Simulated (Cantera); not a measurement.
Cantera with NASA thermochemical tables; ideal gases at 1 bar, condensed phases pure. Values are per mole of reaction as written; species without (g) are pure solids or liquids, kept so even where they would boil at 1 bar.

2 PbCl2 + CF2(g) = Pb + PbF2 + CCl4(g), with ΔH° = 128.1 kJ and ΔS° = -25.0 J/K at 300 K.

**Question.** How far is the shortcut ΔG° ≈ ΔH°(300 K) − T·ΔS°(300 K) from the full temperature-dependent value at 498, 598, 698, 798, 898 K?

**Answer.** 
```csv
T (K),shortcut (kJ),full (kJ),difference (kJ),difference in log10 K,condensed phases
498,140.5,141.0,-0.5,0.05,"PbCl2(s), Pb(s), PbF2(s)"
598,143.0,144.0,-1.0,0.09,"PbCl2(s), Pb(s), PbF2(s)"
698,145.5,145.8,-0.3,0.02,"PbCl2(s), Pb(l), PbF2(s)"
798,148.0,148.4,-0.4,0.02,"PbCl2(l), Pb(l), PbF2(s)"
898,150.5,155.5,-5.0,0.29,"PbCl2(l), Pb(l), PbF2(s)"
```
The shortcut ignores heat capacities and the phase changes listed.
